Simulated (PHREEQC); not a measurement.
4.9 g of hydrous ferric oxide (600 m²/g; 0.2 weak and 0.005 strong sites per Fe, Dzombak-Morel constants, diffuse double layer) in 1 kg of water with 0.3 mol/kgw of an inert sodium salt and 0.00074 mol CaCl2, at 25 °C; the pH is set by adding NaOH or the inert anion's acid. O2 is buffered at 0.21 atm. The system is closed to CO2. Precipitation was switched off in this run.

Base run: PHREEQC, ion-association model, wateq4f.dat. Each further column changes one thing. The table gives surface charge σ (C/m²).

```tsv
pH	base	background salt from 0.3 to 0.03 mol/kgw	oxide from 4.9 to 24 g/kgw	0.0054 mol/kgw CdCl2 added
3	0.368	0.353	0.368	0.368
3.5	0.363	0.326	0.363	0.363
4.5	0.319	0.221	0.321	0.321
5	0.270	0.164	0.272	0.273
5.5	0.211	0.115	0.213	0.216
6.5	0.106	0.049	0.107	0.124
7	0.068	0.029	0.068	0.107
7.5	0.037	0.015	0.036	0.094
8.5	-0.014	-0.005	-0.019	0.054
9	-0.041	-0.017	-0.049	0.035
9.5	-0.074	-0.032	-0.084	0.021
10.5	-0.164	-0.084	-0.182	0.010
11	-0.217	-0.124	-0.241	0.006
```

The oxide is taken as insoluble; below pH 4 it would dissolve. In at least one series the solution becomes supersaturated in solids that the run did not let form, among them Cd(OH)2.
